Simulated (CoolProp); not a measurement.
The fluid at 298.15 K and 0.25 MPa flows at 7.5 m/s in a round tube of 1 mm bore and 15 µm roughness, fully developed (64/Re and Nu = 3.66 if laminar; Colebrook and Gnielinski if turbulent). The same conditions are run with several fluids, on thermodynamics alone (safety and materials aside).

Model: reference Helmholtz-energy equation of state of each fluid (o-xylene: Zhou 2012; R245fa: Akasaka 2015; ethanol: Schroeder 2014; n-dodecane: Lemmon 2004; toluene: Lemmon 2006), in CoolProp.

```csv
fluid,Reynolds number,Darcy friction factor,pressure drop (Pa/m),heat-transfer coefficient (W/(m² K)),mass flow (kg/h)
o-xylene,8670,0.0485,1200000,13300,18.6
R245fa,25400,0.0455,1710000,23400,28.4
ethanol,5440,0.0510,1130000,11500,16.7
n-dodecane,4110,0.0529,1110000,7610,15.8
toluene,11700,0.0474,1150000,16200,18.3
```

Transport values come from each fluid's own correlations; those of R245fa are estimates that may be off by 10 % or more.
